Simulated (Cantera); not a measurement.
## Stirred combustor or abatement burner

A perfectly stirred reactor is fed with C2H6 : O2 : N2 = 1 : 3.18 : 12 (molar parts), at 1.00 atm; it is adiabatic with a 675 K inlet, and is followed from long to short residence time, starting on the burning branch (τ in s: 0.12, 0.048, 0.018, 0.0069, 0.0026, 0.001, 0.00038, 0.00015, 5.5e-05, 2.1e-05).

Computed with Cantera and GRI-Mech 3.0 (53 species, 325 reactions).

```
τ (s)    T (K)    x C2H6     x O2   x CO2    x C2H4  x CH2CO    x CH2
-------  -----  --------  -------  ------  --------  -------  -------
0.12      2434   8.28e-8  0.00381  0.0793   1.34e-7  3.11e-8  9.93e-8
0.048     2424   2.06e-7  0.00433  0.0787   3.25e-7  7.88e-8  2.25e-7
0.018     2403   5.41e-7  0.00539  0.0772   8.04e-7  2.17e-7  4.95e-7
0.0069    2365   1.38e-6  0.00708  0.0747   1.81e-6  5.86e-7  9.68e-7
0.0026    2311   3.50e-6  0.00938  0.0714   3.76e-6  1.56e-6  1.80e-6
0.0010    2248   8.63e-6   0.0119  0.0678   7.29e-6  3.84e-6  3.27e-6
0.00038   2183   2.19e-5   0.0147  0.0639   1.46e-5  9.17e-6  6.34e-6
0.00015   2123   5.69e-5   0.0183  0.0591   3.25e-5  2.19e-5  1.33e-5
5.5e-5    2040  0.000201   0.0267  0.0479  0.000115  6.96e-5  3.65e-5
2.1e-5     675    0.0618    0.197  <1e-12    <1e-12   <1e-12   <1e-12
```
x: mole fraction; the columns are a selection and need not sum to one.
